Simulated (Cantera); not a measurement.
Input: 1 mol CHF3, 0.66 mol H2, held at 1125 K and 89.0 Pa.

Method: chemical equilibrium by Gibbs-energy minimisation in Cantera with the NASA 1993 tables (ideal gas, pure condensed phases). Candidate condensed phases: C, C6H6, C7H8, C8H18; 95 gas species. Gases not in the tables: C2F6 and larger saturated fluorocarbons. Equilibrium is a limit: real reactors are often held back by kinetics, nucleation or transport.

Base state: HF 0.932, CF4 0.0683 (mole fractions); condensed: C(graphite).

### Question
What changes in the equilibrium state with this change: H2 from 0.66 to 0.15 mol?

### Answer
```json
[
 {"species": "HF", "before": "0.932", "after": "0.754"},
 {"species": "CF4", "before": "0.0683", "after": "0.246"},
 {"species": "C(graphite), mol", "before": "0.830", "after": "0.575"}
]
```

### Question
What changes in the equilibrium state with this change: H2 from 0.66 to 0.19 mol?

### Answer
```tsv
species	before	after
HF	0.932	0.773
CF4	0.0683	0.227
C(graphite), mol	0.830	0.595
```

### Question
What changes in the equilibrium state with this change: CHF3 replaced by c-C4F8?

### Answer
```tsv
species	before	after
CF4	0.0683	0.559
HF	0.932	0.441
C(graphite), mol	0.830	2.33
```
The feed counts by its element totals alone.
